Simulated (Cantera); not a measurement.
What does this Cantera script print?

```python
import numpy as np
import cantera as ct

gas_names = """
    C CCL CCLF3 CCL2 CCL2F2 CCL3 CCL3F CCL4 CF CF2 CF3 CF4 CH CHCL CHCLF2 CHCL2F CHCL3 CHF3 CH2 CH2CLF
    CH2CL2 CH2F2 CH3 CH3CL CH3F CH4 C2 C2CL2 C2CL4 C2CL6 C2F2 C2F4 C2H C2HCL C2HF C2H2,acetylene
    C2H2,vinylidene C2H3,vinyl C2H4 C2H5 C2H6 C3 C3H3,propargyl C3H4,allene C3H4,propyne C3H4,cyclo-
    C3H5,allyl C3H6,propylene C3H6,cyclo- C3H7,n-propyl C3H7,i-propyl C3H8 C4 C4H2 C4H4,1,3-cyclo-
    C4H6,butadiene C4H6,2-butyne C4H6,cyclo- C4H8,1-butene C4H8,cis2-buten C4H8,tr2-butene
    C4H8,isobutene C4H8,cyclo- C4H9,n-butyl C4H9,i-butyl C4H9,s-butyl C4H9,t-butyl C4H10,isobutane
    C4H10,n-butane C5 C5H6,1,3cyclo- C5H8,cyclo- C5H10,1-pentene C5H10,cyclo- C5H11,pentyl
    C5H11,t-pentyl C5H12,n-pentane C5H12,i-pentane CH3C(CH3)2CH3 C6H2 C6H5,phenyl C6H6 C6H10,cyclo-
    C6H12,1-hexene C6H12,cyclo- C6H13,n-hexyl C7H7,benzyl C7H8 C7H14,1-heptene C7H15,n-heptyl
    C7H16,n-heptane C8H8,styrene C8H10,ethylbenz C8H16,1-octene C8H17,n-octyl C8H18,isooctane
    C8H18,n-octane C9H19,n-nonyl C10H8,naphthale C10H21,n-decyl C12H9,o-bipheny C12H10,bipheny CL CLF
    CLF3 CL2 F F2 H HCL HF H2 H2F2 H3F3 H4F4 H5F5 H6F6 H7F7
""".split()
cond_names = """
    C(gr) C6H6(L) C7H8(L) C8H18(L),n-octa
""".split()


def load(file, names, dense=False):
    # The tables refer to 1 bar. Condensed volumes are neglected.
    table = {s.name: s for s in ct.Species.list_from_file(file)}
    out = []
    for n in names:
        d = dict(table[n].input_data)
        d["thermo"] = dict(d["thermo"], **{"reference-pressure": 1e5})
        if dense:
            d["equation-of-state"] = {"model": "constant-volume", "density": "1e6 g/cm^3"}
        out.append(ct.Species.from_dict(d))
    return out


gas = ct.Solution(thermo="ideal-gas", species=load("nasa_gas.yaml", gas_names))
cond = {s.name: ct.Solution(thermo="fixed-stoichiometry", species=[s], name=s.name)
        for s in load("nasa_condensed.yaml", cond_names, dense=True)}
atoms = {
    'CH3Cl': {'C': 1, 'H': 3, 'CL': 1},
    'F2': {'F': 2},
}
top_T = {'C(gr)': 4500}  # K; cautious upper limits of use, not melting points


def equilibrate(T, P, feed):
    n = {}
    for name, mol in feed.items():
        for a, k in atoms[name].items():
            n[a] = n.get(a, 0.0) + k * mol
    gas.TPX = T, P, n
    mass = sum(n.values()) * gas.mean_molecular_weight
    gas.equilibrate("TP")
    valid = [c for c in cond.values() if c.min_temp <= T <= top_T.get(c.name, c.max_temp)]
    mix = ct.Mixture([(gas, mass / gas.mean_molecular_weight)] + [(c, 0.0) for c in valid])
    mix.T, mix.P = T, P
    mix.equilibrate("TP", solver="vcs", rtol=1e-11, max_steps=5000)
    return mix


results = []
feed = {'CH3Cl': 1, 'F2': 0.3}  # mol
T = 1000  # K
P = 18  # Pa
mix = equilibrate(T, P, feed)
results.append((T, P, feed, dict(zip(mix.species_names, mix.species_moles))))
x = sorted(zip(gas.X, gas.species_names), reverse=True)
print(f"T = {T:g} K  P = {P:g} Pa  gas = {mix.phase_moles(0):.4g} mol")
print("   x: " + "  ".join(f"{s} {v:.3e}" for v, s in x if v > 1e-05))
print("   condensed (mol): " + ("  ".join(f"{mix.phase(i).name} {mix.phase_moles(i):.4g}"
      for i in range(1, mix.n_phases) if mix.phase_moles(i) > 1e-12) or "none"))
```

Result:

```
T = 1000 K  P = 18 Pa  gas = 2.3 mol
   x: HCL 4.348e-01  H2 3.043e-01  HF 2.609e-01
   condensed (mol): C(gr) 1
```

Method: chemical equilibrium by Gibbs-energy minimisation in Cantera with the NASA 1993 tables (ideal gas, pure condensed phases).
